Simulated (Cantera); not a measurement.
# Equilibrium for silicon oxide and oxynitride deposition: TEOS + O3 + N2 + NO

Charge: 1 mol TEOS, 0.056 mol O3, 7.1 mol N2, a varied amount of NO, equilibrated at 0.100 bar.

Cantera equilibrium calculation (NASA polynomials, part measured and part estimated; ideal gas, pure solids and liquids). Candidate condensed phases: C, C6H6, C7H8, C8H18, H2O, Si, SiC, SiO2, Si2N2O, Si3N4; 151 gas species. The feed counts by its element totals alone. Mutual solubility and eutectic melting of coexisting phases are not modelled. The tables hold silica as quartz up to 1696 K and as liquid above; real silica turns to tridymite and cristobalite and melts near 1996 K. Kinetics and transport are ignored.

Problem. Map the stable condensed phases over T = 1073, 1148, 1223, 1298, 1373, 1448, 1523, 1598, 1673, 1748 K and n(NO) in mol = 0.22, 0.47, 0.72, 0.96, 1.2, 1.5, 1.7, 1.9, 2.2, 2.4, 2.7, 2.9, 3.2.

Solution. 
```
T in K \ n(NO) in mol
         0.22 0.47 0.72 0.96  1.2  1.5  1.7  1.9  2.2  2.4  2.7  2.9  3.2
   1748     A    A    A    A    A    A    A    A    A    A    A    B    C
   1673     A    A    A    D    D    E    E    E    E    E    E    E    E
   1598     E    E    E    E    E    E    E    E    E    E    E    E    E
   1523     E    E    E    E    E    E    E    E    E    E    E    E    E
   1448     E    E    E    E    E    E    E    E    E    E    E    E    E
   1373     E    E    E    E    E    E    E    E    E    E    E    E    E
   1298     F    F    F    F    F    G    G    G    G    G    G    G    G
   1223     G    G    G    G    G    G    G    G    G    G    G    G    G
   1148     G    G    G    G    G    G    G    G    G    G    G    G    G
   1073     G    G    G    G    G    G    G    G    G    G    G    G    G
```
A: C + SiC; B: SiC; C: SiC + Si2N2O; D: C + SiC + Si2N2O; E: C + Si2N2O; F: C + SiO2 + Si2N2O; G: C + SiO2.
